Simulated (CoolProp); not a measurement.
A single-stage vapour-compression cycle with the fluid: evaporating at 231.15 K (dew point), condensing at 252.15 K (bubble point), superheat 10 K, subcooling 2 K, compressor efficiency 0.75, no pressure losses. The same conditions are run with several fluids, on thermodynamics alone (safety and materials aside).

Values from CoolProp's reference Helmholtz-energy equation of state of each fluid (R236FA: Pan 2012; ammonia: Gao 2020; CHF3 (R23): Penoncello 2003; sulfur dioxide: Gao 2016; n-perfluorobutane: Gao 2022; trans-2-butene: Lemmon 2005).

```tsv
fluid	cooling COP	pressure ratio	discharge temperature (K)	refrigerating effect (kJ/kg)	volumetric capacity (kJ/m³)
R236FA	7.75	3.21	270.2	164	163
ammonia	7.32	2.83	328.4	1330	740
CHF3 (R23)	7.12	2.06	284.4	183	4750
sulfur dioxide	7.35	3.16	329.2	397	245
n-perfluorobutane	7.65	3.08	257.8	97.6	167
trans-2-butene	7.77	2.92	279.4	416	162
```
